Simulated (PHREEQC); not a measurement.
Part of a PHREEQC output (ion-association model, wateq4f.dat) (species under 1e-09 mol/kgw left out):

```
Initial solution 1.

-----------------------------Solution composition------------------------------

	Elements           Molality       Moles

	As(5)             2.600e-02   2.600e-02
	C(4)              9.609e-02   9.609e-02  Equilibrium with CO2(g)
	Cu(2)             3.900e-05   3.900e-05
	Na                9.100e-02   9.100e-02
	S(6)              3.900e-05   3.900e-05

----------------------------Description of solution----------------------------

                                       pH  =   6.437      Charge balance
                                       pe  =   4.000
                        Activity of water  =   0.996
                 Ionic strength (mol/kgw)  =   9.655e-02
                       Mass of water (kg)  =   1.000e+00
                 Total alkalinity (eq/kg)  =   6.500e-02
                       Total CO2 (mol/kg)  =   9.609e-02
                       Temperature (°C)  =  20.00
                  Electrical balance (eq)  =  -6.156e-17
 Percent error, 100*(Cat-|An|)/(Cat+|An|)  =  -0.00
                               Iterations  =   8
                                  Total H  = 1.111150e+02
                                  Total O  = 5.586031e+01

----------------------------Distribution of species----------------------------

                                               Log       Log       Log    mole V
   Species          Molality    Activity  Molality  Activity     Gamma  cm³/mol

   H+              4.415e-07   3.656e-07    -6.355    -6.437    -0.082      0.00
   OH-             2.416e-08   1.851e-08    -7.617    -7.733    -0.116     (0)
   H2O             5.551e+01   9.964e-01     1.744    -0.002     0.000     18.05
As(5)         2.600e-02
   H2AsO4-         1.880e-02   1.475e-02    -1.726    -1.831    -0.105     (0)
   HAsO4-2         7.200e-03   2.731e-03    -2.143    -2.564    -0.421     (0)
   H3AsO4          1.002e-06   1.025e-06    -5.999    -5.989     0.010     (0)
   AsO4-3          1.307e-07   1.476e-08    -6.884    -7.831    -0.947     (0)
C(4)          9.609e-02
   HCO3-           5.599e-02   4.434e-02    -1.252    -1.353    -0.101     (0)
   CO2             3.832e-02   3.919e-02    -1.417    -1.407     0.010     (0)
   NaHCO3          1.712e-03   1.750e-03    -2.767    -2.757     0.010     (0)
   CuHCO3+         1.896e-05   1.488e-05    -4.722    -4.827    -0.105     (0)
   CuCO3           1.796e-05   1.836e-05    -4.746    -4.736     0.010     (0)
   CO3-2           1.300e-05   5.108e-06    -4.886    -5.292    -0.406     (0)
   NaCO3-          6.525e-06   5.166e-06    -5.185    -5.287    -0.101     (0)
   Cu(CO3)2-2      3.113e-07   1.181e-07    -6.507    -6.928    -0.421     (0)
Cu(2)         3.900e-05
   CuHCO3+         1.896e-05   1.488e-05    -4.722    -4.827    -0.105     (0)
   CuCO3           1.796e-05   1.836e-05    -4.746    -4.736     0.010     (0)
   Cu+2            1.644e-06   6.695e-07    -5.784    -6.174    -0.390     (0)
   Cu(CO3)2-2      3.113e-07   1.181e-07    -6.507    -6.928    -0.421     (0)
   Cu(OH)2         1.016e-07   1.039e-07    -6.993    -6.983     0.010     (0)
   CuOH+           2.360e-08   1.825e-08    -7.627    -7.739    -0.112     (0)
   CuSO4           1.643e-09   1.680e-09    -8.784    -8.775     0.010     (0)
Na            9.100e-02
   Na+             8.928e-02   7.020e-02    -1.049    -1.154    -0.104     (0)
   NaHCO3          1.712e-03   1.750e-03    -2.767    -2.757     0.010     (0)
   NaCO3-          6.525e-06   5.166e-06    -5.185    -5.287    -0.101     (0)
   NaSO4-          5.478e-06   4.337e-06    -5.261    -5.363    -0.101     (0)
S(6)          3.900e-05
   SO4-2           3.352e-05   1.273e-05    -4.475    -4.895    -0.420     (0)
   NaSO4-          5.478e-06   4.337e-06    -5.261    -5.363    -0.101     (0)
   CuSO4           1.643e-09   1.680e-09    -8.784    -8.775     0.010     (0)

------------------------------Saturation indices-------------------------------

  Phase               SI** log IAP   log K(293 K,   1 atm)

  Antlerite        -5.97      2.32    8.29  Cu3(OH)4SO4
  As2O5(cr)       -20.30    -11.97    8.32  As2O5
  Azurite           0.38      4.52    4.14  Cu3(OH)2(CO3)2
  Brochantite      -6.32      9.02   15.34  Cu4(OH)6SO4
  Chalcanthite     -8.42    -11.08   -2.66  CuSO4:5H2O
  CO2(g)            0.00     -1.41   -1.41  CO2
  Cu(OH)2          -2.13      6.70    8.83  Cu(OH)2
  Cu3(AsO4)2:6w     0.93    -34.19  -35.12  Cu3(AsO4)2:6H2O
  CuCO3            -1.84    -11.47   -9.63  CuCO3
  CuOCuSO4        -16.35     -4.37   11.97  CuO:CuSO4
  CuSO4           -14.31    -11.07    3.24  CuSO4
  H2(g)           -20.87    -24.00   -3.13  H2
  H2O(g)           -1.64     -0.00    1.64  H2O
  Langite          -8.27      9.02   17.29  Cu4(OH)6SO4:H2O
  Malachite         0.21      5.61    5.40  Cu2(OH)2CO3
  Mirabilite       -5.87     -7.22   -1.35  Na2SO4:10H2O
  Nahcolite        -1.91     -2.51   -0.59  NaHCO3
  Natron           -6.11     -7.61   -1.51  Na2CO3:10H2O
  O2(g)           -43.17    -46.02   -2.85  O2
  Tenorite         -1.11      6.70    7.81  CuO
  Thenardite       -7.03     -7.20   -0.17  Na2SO4
  Thermonatrite    -7.76     -7.60    0.16  Na2CO3:H2O
  Trona            -9.54    -10.11   -0.57  NaHCO3:Na2CO3:2H2O

**For a gas, SI = log10(fugacity). Fugacity = pressure * phi / 1 atm.
  For ideal gases, phi = 1.
```

Q: What share of the As does its main species hold, and what mean charge does dissolved As carry?

A: H2AsO4- holds 72 % of the As; over all its species the charge per As is -1.28.

No solid was allowed to form. The solution is supersaturated, for example in Cu3(AsO4)2:6w, Malachite, so a real one may precipitate; this is no full list. The database has no arsenate complexes of Cu. Rows of some solids may be left out of the saturation table. The pe isn't typed and stays at its default of 4, so the indices of metals, sulfur and redox gases mean little.
